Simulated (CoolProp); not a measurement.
A single-stage vapour-compression cycle with the fluid: evaporating at 259.15 K (dew point), condensing at 309.15 K (bubble point), superheat 8 K, subcooling 0 K, compressor efficiency 0.85, no pressure losses. The same conditions are run with several fluids, on thermodynamics alone (safety and materials aside).

The numbers come from the reference Helmholtz-energy equation of state of each fluid (R21: Platzer 1990; R507A: Lemmon 2003; fluoroethane (R161): Wu 2012; R404A: Lemmon 2003; hydrogen chloride: Thol 2018; R1123: Akasaka 2020) in CoolProp. The equations of Platzer and Polt are older, rougher fits. Blends and air are pseudo-pure fits.

```json
[
 {"fluid": "R21", "cooling COP": "3.74", "pressure ratio": "6.86", "discharge temperature (K)": "361.3", "refrigerating effect (kJ/kg)": "204", "volumetric capacity (kJ/m³)": "366"},
 {"fluid": "R507A", "cooling COP": "3.07", "pressure ratio": "4.34", "discharge temperature (K)": "326.3", "refrigerating effect (kJ/kg)": "109", "volumetric capacity (kJ/m³)": "2110"},
 {"fluid": "fluoroethane (R161)", "cooling COP": "3.49", "pressure ratio": "4.61", "discharge temperature (K)": "347.0", "refrigerating effect (kJ/kg)": "297", "volumetric capacity (kJ/m³)": "1830"},
 {"fluid": "R404A", "cooling COP": "3.06", "pressure ratio": "4.44", "discharge temperature (K)": "327.3", "refrigerating effect (kJ/kg)": "112", "volumetric capacity (kJ/m³)": "2050"},
 {"fluid": "hydrogen chloride", "cooling COP": "2.78", "pressure ratio": "3.42", "discharge temperature (K)": "389.8", "refrigerating effect (kJ/kg)": "241", "volumetric capacity (kJ/m³)": "8410"},
 {"fluid": "R1123", "cooling COP": "2.91", "pressure ratio": "3.92", "discharge temperature (K)": "334.9", "refrigerating effect (kJ/kg)": "115", "volumetric capacity (kJ/m³)": "3400"}
]
```
